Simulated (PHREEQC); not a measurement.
PHREEQC input (ion-association model, wateq4f.dat):

```
SOLUTION 1
  temp 20
  units mmol/kgw
  pH 7 charge
  Cl 66
  Al 22
  I 0.23
  Li 0.23
END
```

Output (species under 1e-08 mol/kgw left out):

```
Initial solution 1.

-----------------------------Solution composition------------------------------

	Elements           Molality       Moles

	Al                2.200e-02   2.200e-02
	Cl                6.600e-02   6.600e-02
	I                 2.300e-04   2.300e-04
	Li                2.300e-04   2.300e-04

----------------------------Description of solution----------------------------

                                       pH  =   3.620      Charge balance
                                       pe  =   4.000
                        Activity of water  =   0.998
                 Ionic strength (mol/kgw)  =   1.316e-01
                       Mass of water (kg)  =   1.000e+00
                 Total alkalinity (eq/kg)  =  -3.467e-16
                       Temperature (°C)  =  20.00
                  Electrical balance (eq)  =   9.486e-16
 Percent error, 100*(Cat-|An|)/(Cat+|An|)  =   0.00
                               Iterations  =  12
                                  Total H  = 1.110130e+02
                                  Total O  = 5.550651e+01

----------------------------Distribution of species----------------------------

                                               Log       Log       Log    mole V
   Species          Molality    Activity  Molality  Activity     Gamma  cm³/mol

   H+              2.939e-04   2.396e-04    -3.532    -3.620    -0.089      0.00
   H2O             5.551e+01   9.985e-01     1.744    -0.001     0.000     18.05
Al            2.200e-02
   Al+3            2.171e-02   3.458e-03    -1.663    -2.461    -0.798     (0)
   AlOH+2          2.884e-04   1.030e-04    -3.540    -3.987    -0.447     (0)
   Al(OH)2+        2.776e-06   2.146e-06    -5.557    -5.668    -0.112     (0)
Cl            6.600e-02
   Cl-             6.600e-02   4.920e-02    -1.180    -1.308    -0.128     (0)
I             2.300e-04
   I-              2.300e-04   1.766e-04    -3.638    -3.753    -0.115     (0)
Li            2.300e-04
   Li+             2.300e-04   1.797e-04    -3.638    -3.745    -0.107     (0)

------------------------------Saturation indices-------------------------------

  Phase               SI** log IAP   log K(293 K,   1 atm)

  Al(OH)3(a)       -2.73      8.40   11.13  Al(OH)3
  Boehmite         -0.54      8.40    8.94  AlOOH
  Diaspore          1.21      8.40    7.19  AlOOH
  Gibbsite          0.00      8.40    8.40  Al(OH)3
  H2(g)           -15.24    -18.37   -3.13  H2
  H2O(g)           -1.64     -0.00    1.64  H2O
  O2(g)           -54.43    -57.28   -2.85  O2

**For a gas, SI = log10(fugacity). Fugacity = pressure * phi / 1 atm.
  For ideal gases, phi = 1.
```

This is a speciation only: nothing precipitates in the calculation. Species that the database lacks are ignored. Rows of some solids may be left out of the saturation table. The pe isn't typed and stays at its default of 4, so the indices of metals, sulfur and redox gases mean little.
